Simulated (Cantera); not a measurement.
Input (Python, Cantera) and output of one run.

```python
import numpy as np
import cantera as ct

gas_names = """
    NO NO2 N2O
""".split()
cond_names = """
    HgO(s) Hg(cr) Hg(L)
""".split()


def load(file, names, dense=False):
    # The tables refer to 1 bar. Condensed volumes are neglected.
    table = {s.name: s for s in ct.Species.list_from_file(file)}
    out = []
    for n in names:
        d = dict(table[n].input_data)
        d["thermo"] = dict(d["thermo"], **{"reference-pressure": 1e5})
        if dense:
            d["equation-of-state"] = {"model": "constant-volume", "density": "1e6 g/cm^3"}
        out.append(ct.Species.from_dict(d))
    return out


species = {s.name: s for s in load("nasa_gas.yaml", gas_names) + load("nasa_condensed.yaml", cond_names)}
# Each term lists the table entries of one substance; the one whose range holds T is used.
reactions = {
    'HgO + NO(g) = NO2(g) + Hg':
        [(-1, ['HgO(s)']), (-1, ['NO']), (1, ['NO2']), (1, ['Hg(cr)', 'Hg(L)'])],
    '3 Hg + 2 NO2(g) = 3 HgO + N2O(g)':
        [(-3, ['Hg(cr)', 'Hg(L)']), (-2, ['NO2']), (3, ['HgO(s)']), (1, ['N2O'])],
}


def pick(names, T):
    return next(species[n] for n in names if species[n].thermo.min_temp <= T <= species[n].thermo.max_temp)


results = []
for label, terms in reactions.items():
    print(label)
    print("     T/K   dH/kJ  dS/(J/K)   dG/kJ   log10 K")
    for T in [550, 575, 600, 625, 650, 675, 700, 725, 750, 775, 800]:
        used = [(nu, pick(names, T)) for nu, names in terms]
        dH = sum(nu * s.thermo.h(T) for nu, s in used) / 1e6
        dS = sum(nu * s.thermo.s(T) for nu, s in used) / 1e3
        dG = dH - T * dS / 1e3
        logK = -dG * 1e6 / (ct.gas_constant * T * np.log(10))
        results.append((label, T, dH, dS, dG, logK, [s.name for _, s in used]))
        print(f"{T:8g} {dH:8.1f} {dS:8.1f} {dG:8.1f} {logK:8.2f}")
```

Result:

```
HgO + NO(g) = NO2(g) + Hg
     T/K   dH/kJ  dS/(J/K)   dG/kJ   log10 K
     550     31.1     28.8     15.2    -1.44
     575     30.8     28.3     14.5    -1.32
     600     30.5     27.8     13.8    -1.20
     625     30.2     27.3     13.1    -1.10
     650     29.9     26.9     12.4    -1.00
     675     29.6     26.4     11.8    -0.91
     700     29.3     26.0     11.1    -0.83
     725     29.0     25.5     10.5    -0.75
     750     28.7     25.1      9.8    -0.68
     775     28.4     24.7      9.2    -0.62
     800     28.1     24.3      8.6    -0.56
3 Hg + 2 NO2(g) = 3 HgO + N2O(g)
     T/K   dH/kJ  dS/(J/K)   dG/kJ   log10 K
     550   -252.7   -262.6   -108.3    10.28
     575   -251.8   -261.1   -101.7     9.24
     600   -250.9   -259.5    -95.2     8.29
     625   -250.0   -258.0    -88.7     7.42
     650   -249.0   -256.5    -82.3     6.61
     675   -248.1   -255.0    -75.9     5.87
     700   -247.1   -253.6    -69.6     5.19
     725   -246.1   -252.2    -63.2     4.56
     750   -245.1   -250.8    -57.0     3.97
     775   -244.1   -249.5    -50.7     3.42
     800   -243.0   -248.2    -44.5     2.90
```

Source: NASA polynomial tables (part measured, part estimated), evaluated in Cantera. Condensed species are held in their standard states even where they would react or evaporate.
